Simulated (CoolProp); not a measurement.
The fluid at 498.15 K and 0.95 MPa expands adiabatically to 0.0919 MPa with isentropic efficiency 0.85. The same conditions are run with several fluids, on thermodynamics alone (safety and materials aside).

Model: reference Helmholtz-energy equation of state of each fluid (isobutene: Lemmon 2005; isobutane: Bücker 2006; acetone: Lemmon 2006; R123: Younglove 1994), in CoolProp.

Problem. Rank isobutene, isobutane, acetone, R123 by work (kJ/kg), highest first.

Solution. isobutene (132), isobutane (129), acetone (122), R123 (48.0)

| fluid | final temperature (K) | final density (kg/m³) |
|---|---|---|
| isobutene | 433.8 | 1.44 |
| isobutane | 441.2 | 1.47 |
| acetone | 417.3 | 1.56 |
| R123 | 433.9 | 3.94 |
